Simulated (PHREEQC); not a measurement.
PHREEQC input (ion-association model, wateq4f.dat):

```
SOLUTION 1
  temp 25
  units mol/kgw
  pH 7 charge
  F 0.172
  Cs 0.11
END
```

Output (species under 1e-10 mol/kgw left out):

```
Initial solution 1.

-----------------------------Solution composition------------------------------

	Elements           Molality       Moles

	Cs                1.100e-01   1.100e-01
	F                 1.720e-01   1.720e-01

----------------------------Description of solution----------------------------

                                       pH  =   3.434      Charge balance
                                       pe  =   4.000
                        Activity of water  =   0.996
                 Ionic strength (mol/kgw)  =   1.104e-01
                       Mass of water (kg)  =   1.000e+00
                 Total alkalinity (eq/kg)  =  -6.200e-02
                       Temperature (°C)  =  25.00
                  Electrical balance (eq)  =  -8.194e-11
 Percent error, 100*(Cat-|An|)/(Cat+|An|)  =  -0.00
                               Iterations  =   8
                                  Total H  = 1.110744e+02
                                  Total O  = 5.550622e+01

----------------------------Distribution of species----------------------------

                                               Log       Log       Log    mole V
   Species          Molality    Activity  Molality  Activity     Gamma  cm³/mol

   H+              4.478e-04   3.678e-04    -3.349    -3.434    -0.085      0.00
   H2O             5.551e+01   9.955e-01     1.744    -0.002     0.000     18.07
Cs            1.100e-01
   Cs+             1.100e-01   8.532e-02    -0.959    -1.069    -0.110     (0)
F             1.720e-01
   F-              9.580e-02   7.223e-02    -1.019    -1.141    -0.123     (0)
   HF              3.884e-02   3.984e-02    -1.411    -1.400     0.011     (0)
   HF2-            1.465e-02   1.104e-02    -1.834    -1.957    -0.123     (0)
   H2F2            4.033e-03   4.137e-03    -2.394    -2.383     0.011     (0)

------------------------------Saturation indices-------------------------------

  Phase               SI** log IAP   log K(298 K,   1 atm)

  H2(g)           -14.87    -18.02   -3.15  H2
  H2O(g)           -1.51     -0.00    1.51  H2O
  O2(g)           -53.45    -56.35   -2.89  O2

**For a gas, SI = log10(fugacity). Fugacity = pressure * phi / 1 atm.
  For ideal gases, phi = 1.
```

This is a speciation only: nothing precipitates in the calculation. Rows of some solids may be left out of the saturation table. The pe isn't typed and stays at its default of 4, so the indices of metals, sulfur and redox gases mean little.
